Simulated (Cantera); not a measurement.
A closed system holds: 1 mol CHF3, 0.019 mol F2, 11 mol H2, 2 mol HCl, equilibrated at 0.0133 bar.

Method: chemical equilibrium by Gibbs-energy minimisation in Cantera with the NASA 1993 tables (ideal gas, pure condensed phases). Candidate condensed phases: C, C6H6, C7H8, C8H18; 118 gas species. Kinetics and transport are ignored. All values below are at 1673 K.

Base state: H2 0.664, HF 0.202, HCl 0.133, H 0.000804, Cl 0.000126, C2H2 (acetylene) 3.78e-5 (mole fractions); condensed: C(graphite).

Problem. What changes in the equilibrium state with this change: pressure from 0.0133 bar to 5.40e-5 bar?

Solution. 
```json
[
 {"species": "H2", "before": "0.664", "after": "0.654"},
 {"species": "HF", "before": "0.202", "after": "0.201"},
 {"species": "HCl", "before": "0.133", "after": "0.130"},
 {"species": "H", "before": "0.000804", "after": "0.0125"},
 {"species": "Cl", "before": "0.000126", "after": "0.00195"},
 {"species": "C2H2 (acetylene)", "before": "3.78e-5", "after": "3.73e-5"},
 {"species": "C(graphite), mol", "before": "0.999", "after": "0.999"}
]
```
